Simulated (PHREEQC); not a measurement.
A solution holds 0.003 mol MgCl2, 0.00026 mol NaHCO3 and 0.0089 mol MgSO4 per kg of water, at 80 °C. Closed to the air; pH follows from the charge balance.

The numbers come from PHREEQC with the ion-association model, wateq4f.dat.

Each row changes one thing in this solution. Precipitation was switched off in this run.

```
case                                             pH  ionic strength (mol/kgw)  Mg+2 (mol/kgw)  MgSO4 (mol/kgw)  SO4-2 (mol/kgw)  HCO3- (mol/kgw)  SI of Magnesite (MgCO3)  SI of Brucite (Mg(OH)2)
---------------------------------------------  ----  ------------------------  --------------  ---------------  ---------------  ---------------  -----------------------  -----------------------
as made                                        7.23                    0.0238         0.00662          0.00525          0.00365         0.000219                    -0.34                    -1.74
temperature from 80 to 75 °C                   7.28                    0.0244         0.00677          0.00510          0.00380         0.000222                    -0.33                    -1.87
MgCl2 from 0.003 to 0.0015 mol/kgw             7.26                    0.0204         0.00540          0.00497          0.00393         0.000222                    -0.37                    -1.74
temperature from 80 to 50 °C                   7.55                    0.0278         0.00764          0.00424          0.00465         0.000232                    -0.33                    -2.59
NaHCO3 replaced by K2CO3 at the same molality  8.27                    0.0238         0.00649          0.00520          0.00369         0.000218                    +0.69                    +0.34
diluted 2-fold with water                      7.18                    0.0133         0.00367          0.00227          0.00218         0.000111                    -0.87                    -2.04
```

Some of these states are supersaturated (in Brucite, Magnesite (slow to form), for instance). At this temperature some constants are extrapolated from 25 °C, and those without enthalpy data are left unchanged.
